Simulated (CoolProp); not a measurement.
The fluid at 293.15 K and 0.0172 MPa (gas) is heated at constant pressure to 429.1 K. The same conditions are run with several fluids, on thermodynamics alone (safety and materials aside).

Values from CoolProp's reference Helmholtz-energy equation of state of each fluid (the fluoroketone C6F12O (FK-5-1-12): McLinden 2015; CHF3 (R23): Penoncello 2003; propylene: Lemmon 2013; R227EA: Lemmon 2016; nitrogen: Span 2000).

| fluid | heat (kJ/kg) | final density (kg/m³) |
|---|---|---|
| the fluoroketone C6F12O (FK-5-1-12) | 125 | 1.53 |
| CHF3 (R23) | 111 | 0.338 |
| propylene | 240 | 0.203 |
| R227EA | 121 | 0.821 |
| nitrogen | 142 | 0.135 |
